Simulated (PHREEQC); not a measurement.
Predominance of Fe at 10 °C: total Fe 3e-07 mol/kgw, Br 0.016, C(4) 0.0027, in an inert sodium salt; pH is set by adding NaOH or an inert acid, and the ionic strength runs from 0.057 to 0.18 mol/kgw over the map. No CO2 enters from the air. The second axis is pe, inside the stability field of water, with full redox equilibrium; C(-4) is shut off. Only these solids could form: Goethite, Siderite, Magnetite.  Each point names the form that holds most of the Fe.

All values are PHREEQC results (ion-association model, wateq4f.dat), not measurements.

**Question.** Which form predominates at each of these points? (1) pH 7, pe -5.5 (Eh -0.31 V); (2) pH 13, pe -10 (Eh -0.56 V); (3) pH 1, pe 15.5 (Eh 0.87 V).

**Answer.** (1) Fe+2; (2) Magnetite (solid); (3) Fe+3.

Phases and species missing from the database can't appear, and slow reactions may keep a real system off this map. At this temperature some constants are extrapolated from 25 °C, and those without enthalpy data are left unchanged. Solid Fe(OH)2 and iron metal are not in the database. Bromine and chlorine redox is not in the database.
